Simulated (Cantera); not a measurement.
**Reactions in the system Al-H-I-O**

Source: NASA polynomial tables (part measured, part estimated), evaluated in Cantera. Values are per mole of reaction as written; species without (g) are pure solids or liquids, kept so even where they would boil at 1 bar.

2 HI(g) + 2 Al2O(g) → I2(g) + 4 Al + H2O2(g)

| T (K) | ΔH° (kJ) | ΔS° (J/K) | ΔG° (kJ) | log10 K | condensed phases |
|---|---|---|---|---|---|
| 300 | 163.8 | -309.4 | 256.6 | -44.68 | Al(s) |
| 1323 | 240.2 | -220.7 | 532.1 | -21.01 | Al(l) |
| 1423 | 244.3 | -217.7 | 554.0 | -20.34 | Al(l) |
| 1523 | 248.5 | -214.8 | 575.7 | -19.74 | Al(l) |
| 1623 | 252.7 | -212.2 | 597.0 | -19.21 | Al(l) |
| 1723 | 256.9 | -209.6 | 618.1 | -18.74 | Al(l) |
| 1823 | 261.2 | -207.2 | 638.9 | -18.31 | Al(l) |
| 1923 | 265.6 | -204.9 | 659.5 | -17.91 | Al(l) |
| 2023 | 270.0 | -202.6 | 679.9 | -17.56 | Al(l) |
| 2123 | 274.4 | -200.5 | 700.1 | -17.22 | Al(l) |
